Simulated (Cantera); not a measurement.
# Carbon deposition, reforming and gasification: CH4 + CO2 + N2

A closed system holds: 1 mol CH4, 0.18 mol CO2, 37 mol N2, equilibrated at 1.00 Torr.

Cantera equilibrium calculation (NASA polynomials, part measured and part estimated; ideal gas, pure solids and liquids). Candidate condensed phases: C, C6H6, C7H8, C8H18, H2O; 136 gas species. Equilibrium is a limit: real reactors are often held back by kinetics, nucleation or transport.

From 1623 K to 2523 K the condensed part is C(graphite). The main C-bearing gas is CO throughout. The share of C in condensed phases is highest at 1623 K (67.7 %) and lowest at 2523 K (23.9 %).

| T (K) | log p N2 | log p H | log p H2 | log p CO | log p HCN | n C(graphite) |
|---|---|---|---|---|---|---|
| 1623 | -2.90 | -6.25 | -4.17 | -4.91 | -6.17 | 0.799 |
| 1698 | -2.90 | -5.93 | -4.18 | -4.91 | -5.98 | 0.788 |
| 1773 | -2.90 | -5.64 | -4.18 | -4.91 | -5.81 | 0.772 |
| 1848 | -2.90 | -5.37 | -4.19 | -4.91 | -5.66 | 0.752 |
| 1923 | -2.90 | -5.13 | -4.21 | -4.92 | -5.52 | 0.725 |
| 1998 | -2.90 | -4.91 | -4.23 | -4.92 | -5.40 | 0.692 |
| 2073 | -2.91 | -4.71 | -4.26 | -4.92 | -5.29 | 0.654 |
| 2148 | -2.91 | -4.54 | -4.31 | -4.92 | -5.20 | 0.610 |
| 2223 | -2.91 | -4.38 | -4.38 | -4.92 | -5.13 | 0.564 |
| 2298 | -2.91 | -4.25 | -4.47 | -4.92 | -5.08 | 0.517 |
| 2373 | -2.92 | -4.15 | -4.59 | -4.93 | -5.05 | 0.466 |
| 2448 | -2.92 | -4.07 | -4.74 | -4.93 | -5.04 | 0.400 |
| 2523 | -2.92 | -4.02 | -4.92 | -4.93 | -5.05 | 0.282 |
log p: log10 of the partial pressure in bar; n: condensed amount in mol.
